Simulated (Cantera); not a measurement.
Source: NASA polynomial tables (part measured, part estimated), evaluated in Cantera. Values are per mole of reaction as written; species without (g) are pure solids or liquids, kept so even where they would boil at 1 bar.

C + 2 PbCl2 = 2 Pb(g) + CCl4(g)

```json
[
 {"T (K)": "550", "ΔH° (kJ)": "1003.3", "ΔS° (J/K)": "358.7", "ΔG° (kJ)": "806.0", "log10 K": "-76.55", "condensed phases": "C(graphite), PbCl2(s)"},
 {"T (K)": "625", "ΔH° (kJ)": "___", "ΔS° (J/K)": "___", "ΔG° (kJ)": "___", "log10 K": "___", "condensed phases": "C(graphite), PbCl2(s)"},
 {"T (K)": "700", "ΔH° (kJ)": "996.0", "ΔS° (J/K)": "347.1", "ΔG° (kJ)": "753.1", "log10 K": "-56.19", "condensed phases": "C(graphite), PbCl2(s)"},
 {"T (K)": "775", "ΔH° (kJ)": "___", "ΔS° (J/K)": "___", "ΔG° (kJ)": "___", "log10 K": "___", "condensed phases": "C(graphite), PbCl2(l)"},
 {"T (K)": "850", "ΔH° (kJ)": "___", "ΔS° (J/K)": "___", "ΔG° (kJ)": "___", "log10 K": "___", "condensed phases": "C(graphite), PbCl2(l)"},
 {"T (K)": "925", "ΔH° (kJ)": "933.4", "ΔS° (J/K)": "267.5", "ΔG° (kJ)": "685.9", "log10 K": "-38.73", "condensed phases": "C(graphite), PbCl2(l)"},
 {"T (K)": "1000", "ΔH° (kJ)": "926.0", "ΔS° (J/K)": "259.9", "ΔG° (kJ)": "666.1", "log10 K": "-34.79", "condensed phases": "C(graphite), PbCl2(l)"},
 {"T (K)": "1075", "ΔH° (kJ)": "___", "ΔS° (J/K)": "___", "ΔG° (kJ)": "___", "log10 K": "___", "condensed phases": "C(graphite), PbCl2(l)"},
 {"T (K)": "1150", "ΔH° (kJ)": "911.2", "ΔS° (J/K)": "246.1", "ΔG° (kJ)": "628.2", "log10 K": "-28.53", "condensed phases": "C(graphite), PbCl2(l)"}
]
```

Task: Complete the blanks.

Result: 
- 625, ΔH° (kJ): 999.8
- 625, ΔS° (J/K): 352.8
- 625, ΔG° (kJ): 779.3
- 625, log10 K: -65.13
- 775, ΔH° (kJ): 948.1
- 775, ΔS° (J/K): 284.9
- 775, ΔG° (kJ): 727.3
- 775, log10 K: -49.02
- 850, ΔH° (kJ): 940.8
- 850, ΔS° (J/K): 275.9
- 850, ΔG° (kJ): 706.3
- 850, log10 K: -43.40
- 1075, ΔH° (kJ): 918.6
- 1075, ΔS° (J/K): 252.8
- 1075, ΔG° (kJ): 646.9
- 1075, log10 K: -31.43
